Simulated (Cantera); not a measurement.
A closed system holds: 1 mol C₂H₂, 2.5 mol NH₃, equilibrated at 1.70 bar.

These are equilibrium values from Cantera (NASA tables, ideal gas, pure condensed phases), not measurements of a reactor. Candidate condensed phases: C, C₆H₆, C₇H₈, C₈H₁₈; 92 gas species. Rates play no part. All values below are at 1223 K.

Base state: H₂ 0.775, N₂ 0.211, CH₄ 0.0136, NH₃ 9.17e-5, HCN 3.87e-5 (mole fractions); condensed: C(graphite).

Task: What changes in the equilibrium state with this change: C₂H₂ replaced by acetone?

Result: 
| species | before | after |
|---|---|---|
| H₂ | 0.775 | 0.734 |
| N₂ | 0.211 | 0.141 |
| CO | 0 | 0.110 |
| CH₄ | 0.0136 | 0.0122 |
| H₂O | 0 | 0.00275 |
| CO₂ | 0 | 0.000280 |
| NH₃ | 9.17e-5 | 6.91e-5 |
| HCN | 3.87e-5 | 3.08e-5 |
| C(graphite), mol | 1.92 | 1.92 |
The feed counts by its element totals alone. Further candidate phases: H₂O.
